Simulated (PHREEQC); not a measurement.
Model water analysis in mg/L, 75 °C, pH 2.99, pe 8.3:

```csv
constituent,mg/L
Na,131
K,0.0611
Ca,371
Mg,37.1
Cl,284
S(6) as SO4,995
Ba,1.38
Pb,35.2
Mn(2),2.05
```

Valence states are taken as typed.

Computed with PHREEQC (ion-association model, phreeqc.dat).

Problem. The ionic strength comes out as 0.0356 mol/kgw. What activity coefficients do NaSO4-, Pb+2, Ba+2, Na+, HSO4- get?

Solution. NaSO4- 0.83, Pb+2 0.46, Ba+2 0.46, Na+ 0.83, HSO4- 0.82.

No solid was allowed to form. Saturation is exceeded, for instance for Barite, Anglesite; the values hold only as long as no solid forms. Away from 25 °C the constants follow the database's enthalpies or fits; those with neither stay at their 25 °C values.
